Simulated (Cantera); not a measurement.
Premixed flame

A freely propagating, adiabatic, planar premixed flame of 5.71 % C2H6, 16.0 % O2, 78.3 % N2, equivalence ratio 1.2, unburnt at 648 K and 6.10 bar; mixture-averaged transport, grid criteria slope 0.08 and curve 0.16, no radiation.

Detailed kinetics in Cantera: GRI-Mech 3.0 (53 species, 325 reactions). Burning velocities carry a grid error of a few per cent, more on coarse grids.

```tsv
z (mm)	T (K)	u (m/s)	x C2H6	x O2	x OH	x CO	x C2H2	x NO
-0.280	649	0.594	0.0570	0.160	<1e-8	2.45e-5	2.82e-7	<1e-8
-0.187	654	0.601	0.0567	0.158	<1e-8	0.000220	3.28e-6	1.14e-8
-0.140	673	0.621	0.0562	0.156	<1e-8	0.000923	1.70e-5	5.32e-8
-0.0934	768	0.716	0.0531	0.147	<1e-8	0.00471	0.000114	3.98e-7
-0.0467	1147	1.10	0.0341	0.107	5.21e-6	0.0224	0.000718	5.05e-6
-0.0234	1499	1.46	0.0125	0.0694	9.82e-5	0.0417	0.00156	1.39e-5
0	1831	1.81	0.000666	0.0314	0.000745	0.0603	0.00230	2.69e-5
0.0234	1996	1.97	3.43e-6	0.0110	0.00191	0.0634	0.000864	4.65e-5
0.0467	2052	2.02	3.15e-8	0.00387	0.00245	0.0592	0.000146	6.37e-5
0.0934	2090	2.05	<1e-8	0.000909	0.00225	0.0539	5.31e-6	7.94e-5
0.187	2119	2.08	<1e-8	0.000280	0.00156	0.0520	6.52e-8	8.72e-5
0.374	2139	2.09	<1e-8	8.90e-5	0.000910	0.0519	<1e-8	9.01e-5
0.747	2149	2.10	<1e-8	2.42e-5	0.000480	0.0520	<1e-8	9.08e-5
```
x: mole fraction of selected species; z is measured from the peak of heat release.

- laminar burning velocity: 59.2 cm/s
- thermal thickness: 0.0934 mm
- peak x(OH): 0.00248
- peak x(CO): 0.0639
- peak x(C2H2): 0.00234
- grid points: 158
